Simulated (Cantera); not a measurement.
## Premixed flame

A freely propagating, adiabatic, planar premixed flame of 4.18 % C₂H₄, 16.9 % O₂, 63.5 % N₂, 15.4 % CO₂, equivalence ratio 0.74, unburnt at 650 K and 0.132 atm; unity-Lewis-number transport, grid criteria slope 0.08 and curve 0.16, no radiation.

Detailed kinetics in Cantera: GRI-Mech 3.0 (53 species, 325 reactions). GRI-Mech 3.0 was tuned for natural gas; its chemistry of ethylene as a main component is partial and can be far from experiment. Unity Lewis numbers drop preferential diffusion, which matters most where H2 and H carry the flame. Burning velocities carry a grid error of a few per cent, more on coarse grids.

```json
[
 {"z (mm)": "-7.85", "T (K)": "650", "u (m/s)": "1.22", "x C₂H₄": "0.0417", "x O₂": "0.169", "x CO₂": "0.154", "x H₂O₂": "6.44e-8", "x CH₂CO": "2.11e-7", "x CH₃": "<1e-8"},
 {"z (mm)": "-5.23", "T (K)": "651", "u (m/s)": "1.22", "x C₂H₄": "0.0417", "x O₂": "0.169", "x CO₂": "0.154", "x H₂O₂": "6.64e-7", "x CH₂CO": "2.19e-6", "x CH₃": "2.08e-8"},
 {"z (mm)": "-3.92", "T (K)": "653", "u (m/s)": "1.22", "x C₂H₄": "0.0416", "x O₂": "0.169", "x CO₂": "0.155", "x H₂O₂": "2.58e-6", "x CH₂CO": "8.60e-6", "x CH₃": "8.06e-8"},
 {"z (mm)": "-2.62", "T (K)": "671", "u (m/s)": "1.26", "x C₂H₄": "0.0407", "x O₂": "0.167", "x CO₂": "0.155", "x H₂O₂": "1.46e-5", "x CH₂CO": "5.40e-5", "x CH₃": "5.52e-7"},
 {"z (mm)": "-1.31", "T (K)": "834", "u (m/s)": "1.57", "x C₂H₄": "0.0324", "x O₂": "0.150", "x CO₂": "0.157", "x H₂O₂": "7.18e-5", "x CH₂CO": "0.000503", "x CH₃": "2.91e-5"},
 {"z (mm)": "-0.654", "T (K)": "1103", "u (m/s)": "2.11", "x C₂H₄": "0.0183", "x O₂": "0.121", "x CO₂": "0.162", "x H₂O₂": "6.14e-5", "x CH₂CO": "0.00124", "x CH₃": "0.000260"},
 {"z (mm)": "0", "T (K)": "1401", "u (m/s)": "2.71", "x C₂H₄": "0.00389", "x O₂": "0.0873", "x CO₂": "0.169", "x H₂O₂": "4.62e-6", "x CH₂CO": "0.00100", "x CH₃": "0.000286"},
 {"z (mm)": "0.654", "T (K)": "1516", "u (m/s)": "2.95", "x C₂H₄": "0.000182", "x O₂": "0.0702", "x CO₂": "0.177", "x H₂O₂": "2.19e-7", "x CH₂CO": "0.000163", "x CH₃": "2.81e-5"},
 {"z (mm)": "1.31", "T (K)": "1541", "u (m/s)": "3.00", "x C₂H₄": "3.62e-6", "x O₂": "0.0651", "x CO₂": "0.182", "x H₂O₂": "1.91e-7", "x CH₂CO": "9.39e-6", "x CH₃": "9.97e-7"},
 {"z (mm)": "2.62", "T (K)": "1568", "u (m/s)": "3.05", "x C₂H₄": "<1e-8", "x O₂": "0.0619", "x CO₂": "0.189", "x H₂O₂": "1.74e-7", "x CH₂CO": "2.67e-8", "x CH₃": "<1e-8"},
 {"z (mm)": "5.23", "T (K)": "1609", "u (m/s)": "3.12", "x C₂H₄": "<1e-8", "x O₂": "0.0598", "x CO₂": "0.193", "x H₂O₂": "1.42e-7", "x CH₂CO": "<1e-8", "x CH₃": "<1e-8"},
 {"z (mm)": "10.5", "T (K)": "1664", "u (m/s)": "3.21", "x C₂H₄": "<1e-8", "x O₂": "0.0581", "x CO₂": "0.198", "x H₂O₂": "1.03e-7", "x CH₂CO": "<1e-8", "x CH₃": "<1e-8"},
 {"z (mm)": "20.9", "T (K)": "1730", "u (m/s)": "3.32", "x C₂H₄": "<1e-8", "x O₂": "0.0559", "x CO₂": "0.204", "x H₂O₂": "6.78e-8", "x CH₂CO": "<1e-8", "x CH₃": "<1e-8"}
]
```
x: mole fraction of selected species; z is measured from the peak of heat release.

```json
{
  "laminar_burning_velocity": "122 cm/s",
  "thermal_thickness": "2.62 mm",
  "peak x(H₂O₂)": "7.84e-5",
  "peak x(CH₂CO)": "0.00137",
  "peak x(CH₃)": "0.000370",
  "grid_points": "145"
}
```
